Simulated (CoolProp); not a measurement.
CHF3 (R23) at 392.92 K and 0.636 MPa flows at 4.3 m/s in a round tube of 4.6 mm bore and 1.5 µm roughness, fully developed (64/Re and Nu = 3.66 if laminar; Colebrook and Gnielinski if turbulent). Each further row changes one setting.

Model: reference Helmholtz-energy equation of state, Penoncello 2003, in CoolProp.

```tsv
case	Reynolds number	Darcy friction factor	pressure drop (Pa/m)	heat-transfer coefficient (W/(m² K))	mass flow (kg/h)
as stated	14300	0.0287	802	188	3.57
velocity 8.6 m/s	28600	0.0246	2740	331	7.14
diameter 9.2 mm	28600	0.0242	337	163	14.3
```

Viscosity comes from a separate model (Shan 2000). Thermal conductivity comes from a separate model (Shan 2000).
